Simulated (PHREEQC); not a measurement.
PHREEQC input (ion-association model, wateq4f.dat):

```
SOLUTION 1
  temp 92
  units mol/kgw
  pH 7 charge
  B 0.24
  F 0.96
  Cu(2) 0.12
  S(6) 0.0102
  Na 0.0098
END
```

Output (species under 1e-10 mol/kgw left out):

```
Initial solution 1.

-----------------------------Solution composition------------------------------

	Elements           Molality       Moles

	B                 2.400e-01   2.400e-01
	Cu(2)             1.200e-01   1.200e-01
	F                 9.600e-01   9.600e-01
	Na                9.800e-03   9.800e-03
	S(6)              1.020e-02   1.020e-02

----------------------------Description of solution----------------------------

                                       pH  =   2.285      Charge balance
                                       pe  =   4.000
                        Activity of water  =   0.993
                 Ionic strength (mol/kgw)  =   3.641e-01
                       Mass of water (kg)  =   1.000e+00
                 Total alkalinity (eq/kg)  =  -7.306e-01
                       Temperature (°C)  =  92.00
                  Electrical balance (eq)  =  -1.209e-13
 Percent error, 100*(Cat-|An|)/(Cat+|An|)  =  -0.00
                               Iterations  =   9
                                  Total H  = 1.110853e+02
                                  Total O  = 5.557814e+01

----------------------------Distribution of species----------------------------

                                               Log       Log       Log    mole V
   Species          Molality    Activity  Molality  Activity     Gamma  cm³/mol

   H+              6.904e-03   5.183e-03    -2.161    -2.285    -0.125      0.00
   OH-             1.238e-10   7.696e-11    -9.907   -10.114    -0.206     (0)
   H2O             5.551e+01   9.929e-01     1.744    -0.003     0.000     18.69
B             2.400e-01
   BF4-            2.218e-01   1.293e-01    -0.654    -0.888    -0.234     (0)
   BF3OH-          9.742e-03   5.679e-03    -2.011    -2.246    -0.234     (0)
   H3BO3           4.437e-03   4.825e-03    -2.353    -2.316     0.036     (0)
   BF2(OH)2-       4.026e-03   2.347e-03    -2.395    -2.630    -0.234     (0)
   BF(OH)3-        6.723e-06   3.919e-06    -5.172    -5.407    -0.234     (0)
   H2BO3-          2.494e-09   1.454e-09    -8.603    -8.837    -0.234     (0)
Cu(2)         1.200e-01
   Cu+2            1.143e-01   2.646e-02    -0.942    -1.577    -0.636     (0)
   CuSO4           4.355e-03   4.736e-03    -2.361    -2.325     0.036     (0)
   CuF+            1.313e-03   9.147e-04    -2.882    -3.039    -0.157     (0)
   Cu2(OH)2+2      1.092e-06   2.569e-07    -5.962    -6.590    -0.628     (0)
   CuOH+           7.937e-08   5.069e-08    -7.100    -7.295    -0.195     (0)
F             9.600e-01
   BF4-            2.218e-01   1.293e-01    -0.654    -0.888    -0.234     (0)
   HF              3.149e-02   3.425e-02    -1.502    -1.465     0.036     (0)
   BF3OH-          9.742e-03   5.679e-03    -2.011    -2.246    -0.234     (0)
   BF2(OH)2-       4.026e-03   2.347e-03    -2.395    -2.630    -0.234     (0)
   F-              1.850e-03   1.150e-03    -2.733    -2.939    -0.206     (0)
   CuF+            1.313e-03   9.147e-04    -2.882    -3.039    -0.157     (0)
   HF2-            2.598e-04   1.615e-04    -3.585    -3.792    -0.206     (0)
   H2F2            1.916e-04   2.084e-04    -3.718    -3.681     0.036     (0)
   BF(OH)3-        6.723e-06   3.919e-06    -5.172    -5.407    -0.234     (0)
   NaF             4.038e-06   4.391e-06    -5.394    -5.357     0.036     (0)
Na            9.800e-03
   Na+             9.754e-03   6.634e-03    -2.011    -2.178    -0.167     (0)
   NaSO4-          4.163e-05   2.826e-05    -4.381    -4.549    -0.168     (0)
   NaF             4.038e-06   4.391e-06    -5.394    -5.357     0.036     (0)
S(6)          1.020e-02
   CuSO4           4.355e-03   4.736e-03    -2.361    -2.325     0.036     (0)
   SO4-2           3.114e-03   6.009e-04    -2.507    -3.221    -0.715     (0)
   HSO4-           2.689e-03   1.759e-03    -2.570    -2.755    -0.184     (0)
   NaSO4-          4.163e-05   2.826e-05    -4.381    -4.549    -0.168     (0)

------------------------------Saturation indices-------------------------------

  Phase               SI** log IAP   log K(365 K,   1 atm)

  Antlerite        -7.11      1.18    8.29  Cu3(OH)4SO4
  Brochantite     -11.18      4.16   15.34  Cu4(OH)6SO4
  Chalcanthite     -2.37     -4.81   -2.45  CuSO4:5H2O
  Cu(OH)2          -3.60      2.99    6.59  Cu(OH)2
  CuF2             -5.04     -7.46   -2.41  CuF2
  CuF2:2H2O        -2.42     -7.46   -5.04  CuF2:2H2O
  CuOCuSO4         -8.55     -1.81    6.75  CuO:CuSO4
  CuSO4            -5.37     -4.80    0.57  CuSO4
  H2(g)           -12.57    -15.96   -3.39  H2
  H2O(g)           -0.10     -0.00    0.09  H2O
  Langite          -7.30      4.16   11.46  Cu4(OH)6SO4:H2O
  Mirabilite       -9.05     -7.61    1.44  Na2SO4:10H2O
  O2(g)           -39.70    -42.82   -3.11  O2
  Tenorite         -2.58      2.99    5.57  CuO
  Thenardite       -7.32     -7.58   -0.26  Na2SO4

**For a gas, SI = log10(fugacity). Fugacity = pressure * phi / 1 atm.
  For ideal gases, phi = 1.
```

No solid was allowed to form. Complexes and solids missing from the database can't appear. Away from 25 °C the constants follow the database's enthalpies or fits; those with neither stay at their 25 °C values. Real BF4- forms and hydrolyses slowly; the run takes it at equilibrium. Rows of some solids may be left out of the saturation table. The pe isn't typed and stays at its default of 4, so the indices of metals, sulfur and redox gases mean little. Solids whose constants lack an enthalpy keep their 25 °C log K in the table.
